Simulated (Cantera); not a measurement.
Input (Python, Cantera) and output of one run.

```python
import numpy as np
import cantera as ct

gas_names = [...]  # 169 gases of nasa_gas.yaml made of C, H, N, O
cond_names = """
    C(gr) C6H6(L) C7H8(L) C8H18(L),n-octa H2O(s) H2O(L)
""".split()


# ... load() reads the species with a 1 bar reference pressure and builds the phases ...
atoms = {
    'C2H6': {'C': 2, 'H': 6},
    'O2': {'O': 2},
    'N2': {'N': 2},
}
top_T = {'C(gr)': 4500}  # K; cautious upper limits of use, not melting points


# ... equilibrate(T, P, feed) seeds the gas with the atoms and calls Mixture.equilibrate('TP', solver="vcs", rtol=1e-11, max_steps=5000) ...
results = []
feed = {'C2H6': 1, 'O2': 0.046, 'N2': 2.6}  # mol
P = 2700  # Pa
for T in [2000, 2500, 3000, 3500, 4000, 4500, 5000]:
    mix = equilibrate(T, P, feed)
    results.append((T, P, feed, dict(zip(mix.species_names, mix.species_moles))))

top = {s: max(r[3][s] / sum(r[3][g] for g in gas_names) for r in results) for s in gas_names}
cols = sorted((s for s in top if top[s] > 0.0001), key=lambda s: -top[s])[:5]
seen = [c for c in cond_names if any(r[3].get(c, 0) > 1e-12 for r in results)]
print("log10 of partial pressures in bar; condensed amounts in mol")
print(f"{'T/K':>10s}" + "".join(f"{s[:9]:>10s}" for s in cols + seen))
for T, P, feed, n in results:
    ng = sum(n[g] for g in gas_names)
    print(f"{T:10.4g}" + "".join(f"{np.log10(max(n[s] / ng * P / 1e5, 1e-99)):10.3f}" for s in cols)
          + "".join(f"{n.get(c, 0):10.4g}" for c in seen))
```

It prints:

```
log10 of partial pressures in bar; condensed amounts in mol
       T/K         H        H2        N2         C         N     C(gr)
      2000    -3.716    -1.855    -1.914   -10.517   -10.002      1.86
      2500    -2.568    -1.936    -1.949    -6.779    -7.509     1.647
      3000    -1.970    -2.336    -2.061    -4.295    -5.887    0.8934
      3500    -1.806    -3.155    -2.160    -3.044    -4.735         0
      4000    -1.806    -4.016    -2.200    -2.501    -3.851         0
      4500    -1.817    -4.712    -2.220    -2.374    -3.156         0
      5000    -1.833    -5.284    -2.295    -2.355    -2.627         0
```

Equilibrium computed with Cantera from the NASA thermochemical tables; the gas is ideal and each condensed phase is pure.
